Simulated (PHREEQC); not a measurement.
Part of a PHREEQC output (ion-association model, phreeqc.dat) (species under 1e-09 mol/kgw left out):

```
Initial solution 1.

-----------------------------Solution composition------------------------------

	Elements           Molality       Moles

	C(4)              1.729e-02   1.729e-02  Equilibrium with CO2(g)
	F                 1.200e-01   1.200e-01
	Na                9.200e-02   9.200e-02
	S(6)              4.600e-02   4.600e-02

----------------------------Description of solution----------------------------

                                       pH  =   2.352      Charge balance
                                       pe  =   4.000
    Specific Conductance (µS/cm,  55°C)  = 16432
                        Density (g/cm³)  =   0.99219
                               Volume (L)  =   1.01764
                        Activity of water  =   0.995
                 Ionic strength (mol/kgw)  =   1.217e-01
                       Mass of water (kg)  =   1.000e+00
                 Total alkalinity (eq/kg)  =  -1.200e-01
                       Total CO2 (mol/kg)  =   1.729e-02
                       Temperature (°C)  =  55.00
                  Electrical balance (eq)  =   2.371e-10
 Percent error, 100*(Cat-|An|)/(Cat+|An|)  =   0.00
                               Iterations  =  10
                                  Total H  = 1.111324e+02
                                  Total O  = 5.572481e+01

----------------------------Distribution of species----------------------------

                                               Log       Log       Log    mole V
   Species          Molality    Activity  Molality  Activity     Gamma  cm³/mol

   H+              5.491e-03   4.443e-03    -2.260    -2.352    -0.092      0.00
   H2O             5.551e+01   9.954e-01     1.744    -0.002     0.000     18.28
C(4)          1.729e-02
   CO2             1.727e-02   1.776e-02    -1.763    -1.751     0.012     35.92
   (CO2)2          1.297e-05   1.333e-05    -4.887    -4.875     0.012     71.84
   HCO3-           2.687e-06   2.058e-06    -5.571    -5.686    -0.116     26.37
   NaHCO3          6.374e-08   6.555e-08    -7.196    -7.183     0.012      1.80
F             1.200e-01
   HF              9.808e-02   1.009e-01    -1.008    -0.996     0.012     13.45
   F-              1.165e-02   8.557e-03    -1.934    -2.068    -0.134     -1.24
   HF2-            4.979e-03   3.777e-03    -2.303    -2.423    -0.120     23.02
   NaF             3.164e-04   3.254e-04    -3.500    -3.488     0.012      8.06
Na            9.200e-02
   Na+             8.667e-02   6.608e-02    -1.062    -1.180    -0.118      0.00
   NaSO4-          5.010e-03   3.838e-03    -2.300    -2.416    -0.116     15.07
   NaF             3.164e-04   3.254e-04    -3.500    -3.488     0.012      8.06
   NaHCO3          6.374e-08   6.555e-08    -7.196    -7.183     0.012      1.80
S(6)          4.600e-02
   SO4-2           2.954e-02   9.750e-03    -1.530    -2.011    -0.481     17.66
   HSO4-           1.145e-02   8.688e-03    -1.941    -2.061    -0.120     41.72
   NaSO4-          5.010e-03   3.838e-03    -2.300    -2.416    -0.116     15.07

------------------------------Saturation indices-------------------------------

  Phase               SI** log IAP   log K(328 K,   1 atm)

  CO2(g)           -0.00     -1.75   -1.75  CO2	 Pressure   1.0 atm, phi 0.996
  H2(g)           -12.83    -15.97   -3.14  H2
  H2O(g)           -0.81     -0.00    0.81  H2O
  O2(g)           -48.59    -51.64   -3.05  O2

**For a gas, SI = log10(fugacity). Fugacity = pressure * phi / 1 atm.
  For ideal gases, phi = 1.
```

Problem. What share of the S does its main species hold, and what mean charge does dissolved S carry?

Solution. SO4-2 holds 64 % of the S; over all its species the charge per S is -1.64.

This is a speciation only: nothing precipitates in the calculation. Constants without temperature data keep their 25 °C values here. Rows of some solids may be left out of the saturation table. The pe isn't typed and stays at its default of 4, so the indices of metals, sulfur and redox gases mean little. The printed conductance leaves out ions that have no diffusion coefficient in the database. Solids whose constants lack an enthalpy keep their 25 °C log K in the table.
